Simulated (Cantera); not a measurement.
Charge: 1 mol acetone, 1.7 mol H2O, 0.63 mol O2, at 2075 K and 7500 Pa.

These are equilibrium values from Cantera (NASA tables, ideal gas, pure condensed phases), not measurements of a reactor. Candidate condensed phases: C, C6H6, C7H8, C8H18, H2O; 110 gas species. The feed counts by its element totals alone. Kinetics and transport are ignored.

Base state: H2 0.497, CO 0.372, H2O 0.108, CO2 0.0166, H 0.00686, OH 0.000169 (mole fractions); condensed: gas only.

Problem. What changes in the equilibrium state with this change: temperature from 2075 K to 1350 K?

Solution. 
```csv
species,before,after
H2,0.497,0.518
CO,0.372,0.357
H2O,0.108,0.0923
CO2,0.0166,0.0324
OH,0.000169,1.81e-8
H,0.00686,6.26e-6
```

Problem. What changes in the equilibrium state with this change: pressure from 7500 Pa to 540 Pa?

Solution. 
```csv
species,before,after
H2,0.497,0.484
CO,0.372,0.368
H2O,0.108,0.106
H,0.00686,0.0252
CO2,0.0166,0.0166
O,1.67e-6,2.35e-5
OH,0.000169,0.000629
```
